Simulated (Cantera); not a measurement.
Cantera with NASA thermochemical tables; ideal gases at 1 bar, condensed phases pure. Values are per mole of reaction as written; species without (g) are pure solids or liquids, kept so even where they would boil at 1 bar. VN, VO: taken at fixed stoichiometry.

2 NH3(g) + O(g) + 2 VO = 3 H2O(g) + 2 VN, with ΔH° = -453.5 kJ and ΔS° = 16.3 J/K at 300 K.

How far is the shortcut ΔG° ≈ ΔH°(300 K) − T·ΔS°(300 K) from the full temperature-dependent value at 1325, 1400, 1475, 1550, 1625, 1700, 1775, 1850 K?


```
T (K)  shortcut (kJ)  full (kJ)  difference (kJ)  difference in log10 K
-----  -------------  ---------  ---------------  ---------------------
1325          -475.1     -463.3            -11.7                   0.46
1400          -476.3     -462.8            -13.5                   0.50
1475          -477.5     -462.1            -15.4                   0.55
1550          -478.7     -461.3            -17.4                   0.59
1625          -479.9     -460.5            -19.5                   0.63
1700          -481.2     -459.5            -21.7                   0.67
1775          -482.4     -458.4            -24.0                   0.71
1850          -483.6     -457.2            -26.4                   0.75
```
The shortcut ignores the heat-capacity change of the reaction.
